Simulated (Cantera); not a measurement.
A closed system holds: 1 mol SiC, 0.003 mol H2O, 330 mol N2.

These are equilibrium values from Cantera (NASA tables, ideal gas, pure condensed phases), not measurements of a reactor. Candidate condensed phases: C, C6H6, C7H8, C8H18, H2O, Si, SiC, SiO2, Si2N2O, Si3N4; 151 gas species. Mutual solubility and eutectic melting of coexisting phases are not modelled. Rates play no part.

Q: What condenses at these points (T in °C, P in Pa): (1877, 10000); (1627, 1); (1877, 1000000); (1877, 0.10); (1627, 1000); (1877, 100000); (1477, 1000000); (1477, 1000)?

A: 
```
T (°C)  P in Pa  condensed phases  Si condensed (%)
------  -------  ----------------  ----------------
1877      10000           C + SiC              91.5
1627          1                 C               0.0
1877    1000000       SiC + Si3N4              99.7
1877       0.10          gas only               0.0
1627       1000           C + SiC              98.3
1877     100000               SiC              98.8
1477    1000000         C + Si3N4             100.0
1477       1000               SiC              99.6
```
